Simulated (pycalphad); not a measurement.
All values are pycalphad results on the COST 507 light-alloy database (1999) (1 atm), not direct measurements. The data set is of 1999 and partly superseded. Phase fractions are per mole of atoms.

Q: Give the equilibrium state of Zr-59.1Si (at.%) at 1827 °C.

A: 
```
T = 2100.00 K, P = 101325 Pa, N = 1 mol of atoms
G = -178525 J/mol, H = -2165 J/mol, S = 83.98 J/(mol K)  (SER reference)
chemical potentials (J/mol): Zr -267716, Si -116801
phase             fraction      x(Zr)      x(Si)
SIZR                0.6608     0.5000     0.5000
LIQUID              0.3392     0.2317     0.7683
```

Q: Give the equilibrium state of Zr-59.1Si (at.%) at 1027 °C.

A: 
```
T = 1300.00 K, P = 101325 Pa, N = 1 mol of atoms
G = -122327 J/mol, H = -43400 J/mol, S = 60.71 J/(mol K)  (SER reference)
chemical potentials (J/mol): Zr -219682, Si -54952
phase             fraction      x(Zr)      x(Si)
SI2ZR               0.5460     0.3333     0.6667
SIZR                0.4540     0.5000     0.5000
```

Database names, with the compositions (at.%) that they take in these runs: SIZR: Zr 50 Si 50; SI2ZR: Si 67 Zr 33.
